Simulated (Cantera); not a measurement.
A perfectly stirred reactor is fed with C2H4 : O2 : N2 = 0.71 : 5.17 : 19.4 (molar parts), at 1.00 bar; it is adiabatic with a 700 K inlet, and is followed from long to short residence time, starting on the burning branch (τ in s: 0.043, 0.019, 0.0081, 0.0035, 0.0015, 0.00066, 0.00028, 0.00012, 5.3e-05, 2.3e-05).

Model: GRI-Mech 3.0 (53 species, 325 reactions), integrated in Cantera. GRI-Mech 3.0 was tuned for natural gas; its chemistry of ethylene as a main component is partial and can be far from experiment.

x: mole fraction; the columns are a selection and need not sum to one.

```json
[
 {"τ (s)": "0.043", "T (K)": "1728", "x C2H4": "7.70e-6", "x O2": "0.120", "x C2H2": "…", "x CH2": "1.56e-8", "x N2O": "8.97e-7", "x O": "0.000379"},
 {"τ (s)": "0.019", "T (K)": "1721", "x C2H4": "1.20e-5", "x O2": "0.120", "x C2H2": "…", "x CH2": "3.42e-8", "x N2O": "9.34e-7", "x O": "0.000627"},
 {"τ (s)": "0.0081", "T (K)": "1709", "x C2H4": "1.89e-5", "x O2": "0.120", "x C2H2": "…", "x CH2": "7.73e-8", "x N2O": "8.77e-7", "x O": "0.00104"},
 {"τ (s)": "0.0035", "T (K)": "1690", "x C2H4": "3.02e-5", "x O2": "0.120", "x C2H2": "…", "x CH2": "1.72e-7", "x N2O": "7.66e-7", "x O": "0.00166"},
 {"τ (s)": "0.0015", "T (K)": "1661", "x C2H4": "5.03e-5", "x O2": "0.121", "x C2H2": "…", "x CH2": "3.81e-7", "x N2O": "6.38e-7", "x O": "0.00252"},
 {"τ (s)": "0.00066", "T (K)": "1619", "x C2H4": "8.93e-5", "x O2": "0.122", "x C2H2": "…", "x CH2": "8.15e-7", "x N2O": "5.15e-7", "x O": "0.00344"},
 {"τ (s)": "0.00028", "T (K)": "1555", "x C2H4": "0.000191", "x O2": "0.125", "x C2H2": "…", "x CH2": "1.81e-6", "x N2O": "3.78e-7", "x O": "0.00400"},
 {"τ (s)": "0.00012", "T (K)": "1461", "x C2H4": "0.000606", "x O2": "0.132", "x C2H2": "…", "x CH2": "4.18e-6", "x N2O": "1.94e-7", "x O": "0.00298"},
 {"τ (s)": "5.3e-5", "T (K)": "700", "x C2H4": "0.0281", "x O2": "0.205", "x C2H2": "<1e-12", "x CH2": "<1e-12", "x N2O": "<1e-12", "x O": "<1e-12"},
 {"τ (s)": "2.3e-5", "T (K)": "700", "x C2H4": "0.0281", "x O2": "0.205", "x C2H2": "<1e-12", "x CH2": "<1e-12", "x N2O": "<1e-12", "x O": "<1e-12"}
]
```

Question: Fill in the missing entries.

Answer: 
- 0.043, x C2H2: 1.28e-6
- 0.019, x C2H2: 1.55e-6
- 0.0081, x C2H2: 1.89e-6
- 0.0035, x C2H2: 2.32e-6
- 0.0015, x C2H2: 3.00e-6
- 0.00066, x C2H2: 4.22e-6
- 0.00028, x C2H2: 7.38e-6
- 0.00012, x C2H2: 2.18e-5
